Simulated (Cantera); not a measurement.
A perfectly stirred reactor is fed with C2H6 : O2 : N2 = 0.026 : 0.02 : 1 (molar parts), equivalence ratio 4.5, at 9.20 bar; it is held at 923 K, and followed from long to short residence time.

Detailed kinetics in Cantera: GRI-Mech 3.0 (53 species, 325 reactions). The temperature is held fixed by assumption; the heat of reaction is taken as removed at once.

Problem. What does this change do: C2H6 0.026 to 0.0063 parts?

Solution. 
```json
[
 {"quantity": "x(C2H6) at τ = 6.90 s", "before": "0.00679", "after": "9.21e-5"},
 {"quantity": "x(O2) at τ = 6.90 s", "before": "9.10e-5", "after": "0.000815"},
 {"quantity": "x(HO2) at τ = 6.90 s", "before": "1.71e-6", "after": "2.78e-6"},
 {"quantity": "x(OH) at τ = 6.90 s", "before": "5.10e-10", "after": "1.58e-8"},
 {"quantity": "x(CO2) at τ = 6.90 s", "before": "0.00469", "after": "0.00878"},
 {"quantity": "x(C2H6) at τ = 67.0 ms", "before": "0.0249", "after": "0.00614"},
 {"quantity": "x(O2) at τ = 67.0 ms", "before": "0.0191", "after": "0.0195"},
 {"quantity": "x(HO2) at τ = 67.0 ms", "before": "9.18e-8", "after": "2.55e-8"},
 {"quantity": "x(OH) at τ = 67.0 ms", "before": "<1e-12", "after": "<1e-12"},
 {"quantity": "x(CO2) at τ = 67.0 ms", "before": "<1e-12", "after": "<1e-12"}
]
```

Problem. What does this change do: temperature 923 to 1475 K?

Solution. 
| quantity | before | after |
|---|---|---|
| x(C2H6) at τ = 6.90 s | 0.00679 | 8.50e-6 |
| x(O2) at τ = 6.90 s | 9.10e-5 | 2.87e-5 |
| x(HO2) at τ = 6.90 s | 1.71e-6 | 4.99e-9 |
| x(OH) at τ = 6.90 s | 5.10e-10 | 8.90e-9 |
| x(CO2) at τ = 6.90 s | 0.00469 | 0.00279 |
| x(C2H6) at τ = 67.0 ms | 0.0249 | 0.000148 |
| x(O2) at τ = 67.0 ms | 0.0191 | 0.000606 |
| x(HO2) at τ = 67.0 ms | 9.18e-8 | 3.00e-7 |
| x(OH) at τ = 67.0 ms | <1e-12 | 5.81e-8 |
| x(CO2) at τ = 67.0 ms | <1e-12 | 0.00228 |
